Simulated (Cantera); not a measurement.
Input: 1 mol C₂H₅OH, 4 mol H₂O, 2.6 mol N₂, equilibrated at 723 K and 14.0 Pa.

Cantera equilibrium calculation (NASA polynomials, part measured and part estimated; ideal gas, pure solids and liquids). Candidate condensed phases: C, C₆H₆, C₇H₈, C₈H₁₈, H₂O; 136 gas species. Kinetics and transport are ignored.

Base state: H₂ 0.465, N₂ 0.224, H₂O 0.139, CO₂ 0.120, CO 0.0525 (mole fractions); condensed: gas only.

Q: What changes in the equilibrium state with this change: temperature from 723 K to 950 K?

A: 
```json
[
 {"species": "H₂", "before": "0.465", "after": "0.420"},
 {"species": "N₂", "before": "0.224", "after": "0.224"},
 {"species": "H₂O", "before": "0.139", "after": "0.183"},
 {"species": "CO", "before": "0.0525", "after": "0.0969"},
 {"species": "CO₂", "before": "0.120", "after": "0.0756"}
]
```
